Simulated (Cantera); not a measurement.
Standard-state values (1 bar) from the NASA 1993 polynomials, evaluated with Cantera. Values are per mole of reaction as written; species without (g) are pure solids or liquids, kept so even where they would boil at 1 bar.

8 FeCl2(g) + H2(g) + 2 CCl4(g) → 8 FeCl3 + C2H2(g), with ΔH° = -1647.2 kJ and ΔS° = -1804.6 J/K at 300 K.

Problem. How far is the shortcut ΔG° ≈ ΔH°(300 K) − T·ΔS°(300 K) from the full temperature-dependent value at 400, 450, 500, 550, 600, 650, 700, 750 K?

Solution. 
```json
[
 {"T (K)": "400", "shortcut (kJ)": "-925.3", "full (kJ)": "-927.9", "difference (kJ)": "2.6", "difference in log10 K": "-0.34", "condensed phases": "FeCl3(s)"},
 {"T (K)": "450", "shortcut (kJ)": "-835.1", "full (kJ)": "-841.0", "difference (kJ)": "6.0", "difference in log10 K": "-0.69", "condensed phases": "FeCl3(s)"},
 {"T (K)": "500", "shortcut (kJ)": "-744.8", "full (kJ)": "-755.6", "difference (kJ)": "10.7", "difference in log10 K": "-1.12", "condensed phases": "FeCl3(s)"},
 {"T (K)": "550", "shortcut (kJ)": "-654.6", "full (kJ)": "-671.6", "difference (kJ)": "17.0", "difference in log10 K": "-1.62", "condensed phases": "FeCl3(s)"},
 {"T (K)": "600", "shortcut (kJ)": "-564.4", "full (kJ)": "-603.0", "difference (kJ)": "38.6", "difference in log10 K": "-3.36", "condensed phases": "FeCl3(l)"},
 {"T (K)": "650", "shortcut (kJ)": "-474.1", "full (kJ)": "-552.1", "difference (kJ)": "77.9", "difference in log10 K": "-6.26", "condensed phases": "FeCl3(l)"},
 {"T (K)": "700", "shortcut (kJ)": "-383.9", "full (kJ)": "-502.8", "difference (kJ)": "118.9", "difference in log10 K": "-8.87", "condensed phases": "FeCl3(l)"},
 {"T (K)": "750", "shortcut (kJ)": "-293.7", "full (kJ)": "-454.9", "difference (kJ)": "161.2", "difference in log10 K": "-11.23", "condensed phases": "FeCl3(l)"}
]
```
The shortcut ignores heat capacities and the phase changes listed.
